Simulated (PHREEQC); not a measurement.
A solution holds 0.026 mol/kgw MgSO4, 0.0078 mol/kgw Na2SO4 and 0.00046 mol/kgw KBr, at 20 °C. Closed to the air; pH follows from the charge balance.

The numbers come from PHREEQC with the ion-association model, wateq4f.dat.

Question: Give the saturation index SI = log(IAP/K) of Epsomite (MgSO4:7H2O), Brucite (Mg(OH)2), Mirabilite (Na2SO4:10H2O), before anything precipitates. Which could form?

Answer: Epsomite -2.08; Brucite -5.47; Mirabilite -4.56. All of them are undersaturated.
